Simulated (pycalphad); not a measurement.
CALPHAD calculation (pycalphad, COST 507 light-alloy database (1999)), 1 atm. These are 1990s assessments: newer ones move some temperatures and phases. Phase fractions are per mole of atoms.

### Question
Give the equilibrium state of Si-75.17Mn (wt.%) at 1000 K.

### Answer
```
T = 1000.00 K, P = 101325 Pa, N = 1 mol of atoms
G = -70417 J/mol, H = -5041 J/mol, S = 65.38 J/(mol K)  (SER reference)
chemical potentials (J/mol): Si -62481, Mn -75545
phase             fraction      x(Si)      x(Mn)
MN5SI3              0.8600     0.3750     0.6250
MNSI                0.1400     0.5000     0.5000
```

### Question
Give the equilibrium state of Si-75.17Mn (wt.%) at 1525 K.

### Answer
MN5SI3, fraction 0.680, with 76.5 Mn wt.%; liquid, fraction 0.320, with 72.2 Mn wt.%.

Database names, with the compositions (at.%) that they take in these runs: MN5SI3: Mn 62 Si 38; MNSI: Si 50 Mn 50.
